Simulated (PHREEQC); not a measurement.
PHREEQC input (ion-association model, phreeqc.dat):

```
SOLUTION 1
  temp 25
  units mmol/kgw
  pH 7 charge
  F 34.6
  N(-3) 32
END
```

Output (species under 1e-10 mol/kgw left out):

```
Initial solution 1.

-----------------------------Solution composition------------------------------

	Elements           Molality       Moles

	F                 3.460e-02   3.460e-02
	N(-3)             3.200e-02   3.200e-02

----------------------------Description of solution----------------------------

                                       pH  =   4.245      Charge balance
                                       pe  =   4.000
    Specific Conductance (µS/cm,  25°C)  = 3691
                        Density (g/cm³)  =   0.99770
                               Volume (L)  =   1.00354
                        Activity of water  =   0.999
                 Ionic strength (mol/kgw)  =   3.206e-02
                       Mass of water (kg)  =   1.000e+00
                 Total alkalinity (eq/kg)  =  -2.600e-03
                       Temperature (°C)  =  25.00
                  Electrical balance (eq)  =  -5.993e-15
 Percent error, 100*(Cat-|An|)/(Cat+|An|)  =  -0.00
                               Iterations  =   8
                                  Total H  = 1.111430e+02
                                  Total O  = 5.550622e+01

----------------------------Distribution of species----------------------------

                                               Log       Log       Log    mole V
   Species          Molality    Activity  Molality  Activity     Gamma  cm³/mol

   H+              6.522e-05   5.684e-05    -4.186    -4.245    -0.060      0.00
   OH-             2.118e-10   1.779e-10    -9.674    -9.750    -0.076     -3.93
   H2O             5.551e+01   9.989e-01     1.744    -0.000     0.000     18.07
F             3.460e-02
   F-              3.179e-02   2.670e-02    -1.498    -1.573    -0.076     -1.18
   HF              2.259e-03   2.276e-03    -2.646    -2.643     0.003     12.50
   HF2-            2.756e-04   2.332e-04    -3.560    -3.632    -0.073     22.20
N(-3)         3.200e-02
   NH4+            3.200e-02   2.664e-02    -1.495    -1.574    -0.080     18.08
   NH3             2.651e-07   2.671e-07    -6.577    -6.573     0.003     24.42

------------------------------Saturation indices-------------------------------

  Phase               SI** log IAP   log K(298 K,   1 atm)

  H2(g)           -16.54    -19.64   -3.10  H2
  H2O(g)           -1.50     -0.00    1.50  H2O
  NH3(g)           -8.37     -6.57    1.80  NH3
  O2(g)           -50.21    -53.10   -2.89  O2

**For a gas, SI = log10(fugacity). Fugacity = pressure * phi / 1 atm.
  For ideal gases, phi = 1.
```

This is a speciation only: nothing precipitates in the calculation. Complexes and solids missing from the database can't appear. Rows of some solids may be left out of the saturation table. The pe isn't typed and stays at its default of 4, so the indices of metals, sulfur and redox gases mean little.
